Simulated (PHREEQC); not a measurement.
PHREEQC input (ion-association model, wateq4f.dat):

```
SOLUTION_SPECIES
  2 NO3- + 12 H+ + 10 e- = N2 + 6 H2O  # shut off: nitrate stays nitrate
    -log_k -100
    -delta_h 0
    -analytic -100
  SO4-2 + 10H+ + 8e- = H2S + 4H2O  # shut off: sulfate is not reduced
    -log_k -100
    -delta_h 0
    -analytic -100
SOLUTION 1
  temp 25
  units mol/kgw
  pH 7 charge
  N(5) 0.06812
  Pb 0.034
  F 0.0023
  Cu(2) 6e-05
SOLUTION 2
  temp 25
  units mol/kgw
  pH 7 charge
  S(6) 0.01854
  Cl 0.0058
  Ca 0.0029
  Mn(2) 0.00054
END
SELECTED_OUTPUT 1
  -reset false
  -pH true
  -pe true
  -ionic_strength true
  -water true
  -totals Ca Cl Cu F Mn N Pb S Cu(1) Cu(2)
    Mn(2) Mn(3) Mn(6) Mn(7) N(5) N(3) N(0) N(-3) S(-2) S(6)
  -molalities H+ Ca+2 Cl- Cu+2 F- Mn+2 NO3- Pb+2 SO4-2 CaSO4
    NH3 CaOH+ HSO4- H2S HS- S-2 O2 NH4+ NH4SO4- OH-
    CaF+ CaHSO4+ Mn+3 MnCl+ MnCl2 MnCl3- MnOH+ Mn(OH)3- MnF+ MnSO4
    Mn(NO3)2 MnO4- MnO4-2 HF HF2- CuCl2- CuCl3-2 Cu+ CuCl+ CuCl2
    CuCl3- CuCl4-2 CuF+ CuOH+ Cu(OH)2 Cu(OH)3- Cu(OH)4-2 Cu2(OH)2+2 CuSO4 Cu(HS)3-
    PbCl+ PbCl2 PbCl3- PbCl4-2 PbF+ PbF2 PbF3- PbF4-2 PbOH+ Pb(OH)2
    Pb(OH)3- Pb2OH+3 PbNO3+ PbSO4 Pb(HS)2 Pb(HS)3- Pb3(OH)4+2 NO2- Pb(OH)4-2 Pb(SO4)2-2
    H2F2
  -equilibrium_phases Gypsum Fluorite PbF2 Matlockite Portlandite Pyrochroite Cu(OH)2 Brochantite Antlerite Atacamite
    Cu2(OH)3NO3 Litharge Anglesite Cotunnite Laurionite Larnakite Chalcanthite CuF2:2H2O
PRINT
  -reset false
MIX 1
  1 1
  2 0
EQUILIBRIUM_PHASES 1
  Gypsum 0 0
  Fluorite 0 0
  PbF2 0 0
  Matlockite 0 0
  Portlandite 0 0
  Pyrochroite 0 0
  Cu(OH)2 0 0
  Brochantite 0 0
  Antlerite 0 0
  Atacamite 0 0
  Cu2(OH)3NO3 0 0
  Litharge 0 0
  Anglesite 0 0
  Cotunnite 0 0
  Laurionite 0 0
  Larnakite 0 0
  Chalcanthite 0 0
  CuF2:2H2O 0 0
END
# ... the last block is repeated for the other 10 points of share of solution B
```

Selected output (columns that matter, 11 of 11 rows; share of solution B added in front):

```
share of solution B	pH	mu	Ca	Cl	Cu	F	Mn	N	Pb	S	m_H+	m_Ca+2	Matlockite	Anglesite
0	3.0088	0.086119	0	0	6e-05	0.0023	0	0.06812	0.034	0	0.0011787	0	0	0
0.1	2.4459	0.077022	0.00029	0.00028197	5.4e-05	0.001772	5.4e-05	0.061308	0.028462	1.4465e-05	0.0042837	0.00028961	0.00029803	0.0018395
0.2	2.1803	0.068349	0.00058	0.00068145	4.8e-05	0.0013615	0.000108	0.054496	0.02303	1.6147e-05	0.0078509	0.00057956	0.00047855	0.0036919
0.3	2.0176	0.059909	0.00087	0.0012957	4.2e-05	0.0011657	0.000162	0.047684	0.017812	1.8636e-05	0.011345	0.00086947	0.00044435	0.0055434
0.4	1.902	0.051611	0.00116	0.002092	3.6e-05	0.001152	0.000216	0.040872	0.012779	2.2796e-05	0.0147	0.0011592	0.00022804	0.0073932
0.5	1.8092	0.043222	0.00145	0.0029	3e-05	0.00115	0.00027	0.03406	0.007762	3.2007e-05	0.01805	0.0014488	0	0.009238
0.6	1.7266	0.034454	0.00174	0.00348	2.4e-05	0.00092	0.000324	0.027248	0.0025548	7.8796e-05	0.021604	0.0017365	0	0.011045
0.7	1.6844	0.031886	0.00203	0.00406	1.8e-05	0.00069	0.000378	0.020436	7.173e-05	0.0028497	0.023727	0.0018885	0	0.010128
0.8	1.6716	0.034956	0.00232	0.00464	1.2e-05	0.00046	0.000432	0.013624	3.1658e-05	0.0080637	0.024539	0.0019294	0	0.0067683
0.9	1.6599	0.038083	0.00261	0.00522	6e-06	0.00023	0.000486	0.006812	2.3094e-05	0.013309	0.025304	0.0019778	0	0.0033769
1	1.649	0.041167	0.0029	0.0058	0	0	0.00054	0	0	0.01854	0.026044	0.0020316	0	0
```

Complexes and solids missing from the database can't appear.
